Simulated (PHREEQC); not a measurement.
Part of a PHREEQC output (ion-association model, phreeqc.dat) (species under 1e-09 mol/kgw left out):

```
Initial solution 1.

-----------------------------Solution composition------------------------------

	Elements           Molality       Moles

	K                 1.109e-02   1.109e-02
	P                 9.000e-05   9.000e-05
	Si                2.700e-07   2.700e-07

----------------------------Description of solution----------------------------

                                       pH  =  11.983      Charge balance
                                       pe  =   4.000
    Specific Conductance (µS/cm,  25°C)  = 2765
                        Density (g/cm³)  =   0.99761
                               Volume (L)  =   1.00302
                        Activity of water  =   1.000
                 Ionic strength (mol/kgw)  =   1.126e-02
                       Mass of water (kg)  =   1.000e+00
                 Total alkalinity (eq/kg)  =   1.100e-02
                       Temperature (°C)  =  25.00
                  Electrical balance (eq)  =   1.068e-11
 Percent error, 100*(Cat-|An|)/(Cat+|An|)  =   0.00
                               Iterations  =  10
                                  Total H  = 1.110234e+02
                                  Total O  = 5.551745e+01

----------------------------Distribution of species----------------------------

                                               Log       Log       Log    mole V
   Species          Molality    Activity  Molality  Activity     Gamma  cm³/mol

   OH-             1.087e-02   9.729e-03    -1.964    -2.012    -0.048     -4.03
   H2O             5.551e+01   9.996e-01     1.744    -0.000     0.000     18.07
K             1.109e-02
   K+              1.109e-02   9.928e-03    -1.955    -2.003    -0.048      9.07
   KHPO4-          7.139e-07   6.429e-07    -6.146    -6.192    -0.046     38.19
P             9.000e-05
   HPO4-2          5.077e-05   3.321e-05    -4.294    -4.479    -0.184      6.99
   PO4-3           3.852e-05   1.440e-05    -4.414    -4.842    -0.427    -22.62
   KHPO4-          7.139e-07   6.429e-07    -6.146    -6.192    -0.046     38.19
Si            2.700e-07
   H3SiO4-         2.465e-07   2.209e-07    -6.608    -6.656    -0.047     28.04
   H2SiO4-2        2.198e-08   1.445e-08    -7.658    -7.840    -0.182     (0)
   H4SiO4          1.554e-09   1.558e-09    -8.808    -8.807     0.001     52.08

------------------------------Saturation indices-------------------------------

  Phase               SI** log IAP   log K(298 K,   1 atm)

  Chalcedony       -5.26     -8.81   -3.55  SiO2
  H2(g)           -32.01    -35.12   -3.10  H2
  H2O(g)           -1.50     -0.00    1.50  H2O
  O2(g)           -19.26    -22.15   -2.89  O2
  Quartz           -4.83     -8.81   -3.98  SiO2
  SiO2(a)          -6.10     -8.81   -2.71  SiO2

**For a gas, SI = log10(fugacity). Fugacity = pressure * phi / 1 atm.
  For ideal gases, phi = 1.
```

### Question
What share of the P does its main species hold, and what mean charge does dissolved P carry?

### Answer
HPO4-2 holds 56 % of the P; over all its species the charge per P is -2.42.

This is a speciation only: nothing precipitates in the calculation. Rows of some solids may be left out of the saturation table. The pe isn't typed and stays at its default of 4, so the indices of metals, sulfur and redox gases mean little.
